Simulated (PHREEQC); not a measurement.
PHREEQC input (ion-association model, phreeqc.dat):

```
SOLUTION_MASTER_SPECIES
  Tma  Tma+  0  Tma  74.145  # tetramethylammonium, taken as a free cation
SOLUTION_SPECIES
  Tma+ = Tma+
    -log_k 0
    -gamma 4.0 0
SOLUTION 1
  temp 34
  units mol/kgw
  pH 7 charge
  Tma 0.00096
  Si 0.0022
  Na 0.0044
END
```

Output (species under 1e-12 mol/kgw left out):

```
Initial solution 1.

-----------------------------Solution composition------------------------------

	Elements           Molality       Moles

	Na                4.400e-03   4.400e-03
	Si                2.200e-03   2.200e-03
	Tma               9.600e-04   9.600e-04

----------------------------Description of solution----------------------------

                                       pH  =  11.177      Charge balance
                                       pe  =   4.000
    Specific Conductance (µS/cm,  34°C)  = 974
                        Density (g/cm³)  =   0.99476
                               Volume (L)  =   1.00571
                        Activity of water  =   1.000
                 Ionic strength (mol/kgw)  =   5.407e-03
                       Mass of water (kg)  =   1.000e+00
                 Total alkalinity (eq/kg)  =   5.360e-03
                       Temperature (°C)  =  34.00
                  Electrical balance (eq)  =  -1.594e-17
 Percent error, 100*(Cat-|An|)/(Cat+|An|)  =  -0.00
                               Iterations  =   8
                                  Total H  = 1.110222e+02
                                  Total O  = 5.551819e+01

----------------------------Distribution of species----------------------------

                                               Log       Log       Log    mole V
   Species          Molality    Activity  Molality  Activity     Gamma  cm³/mol

   OH-             3.178e-03   2.931e-03    -2.498    -2.533    -0.035     -3.81
   H+              7.152e-12   6.655e-12   -11.146   -11.177    -0.031      0.00
   H2O             5.551e+01   9.998e-01     1.744    -0.000     0.000     18.12
Na            4.400e-03
   Na+             4.400e-03   4.067e-03    -2.357    -2.391    -0.034     -1.00
Si            2.200e-03
   H3SiO4-         2.088e-03   1.928e-03    -2.680    -2.715    -0.035     28.16
   H4SiO4          6.467e-05   6.476e-05    -4.189    -4.189     0.001     51.41
   H2SiO4-2        4.684e-05   3.434e-05    -4.329    -4.464    -0.135     (0)
Tma           9.600e-04
   Tma+            9.600e-04   8.862e-04    -3.018    -3.052    -0.035     (0)

------------------------------Saturation indices-------------------------------

  Phase               SI** log IAP   log K(307 K,   1 atm)

  Chalcedony       -0.74     -4.19   -3.45  SiO2
  H2(g)           -30.42    -33.54   -3.12  H2
  H2O(g)           -1.28     -0.00    1.28  H2O
  O2(g)           -19.53    -22.48   -2.95  O2
  Quartz           -0.34     -4.19   -3.85  SiO2
  SiO2(a)          -1.55     -4.19   -2.64  SiO2

**For a gas, SI = log10(fugacity). Fugacity = pressure * phi / 1 atm.
  For ideal gases, phi = 1.
```

This is a speciation only: nothing precipitates in the calculation. Species that the database lacks are ignored. (CH3)4N+ isn't in the database: it is added as a free cation with an ion size of 4 Å. Rows of some solids may be left out of the saturation table. The pe isn't typed and stays at its default of 4, so the indices of metals, sulfur and redox gases mean little. The printed conductance leaves out ions that have no diffusion coefficient in the database. Solids whose constants lack an enthalpy keep their 25 °C log K in the table.
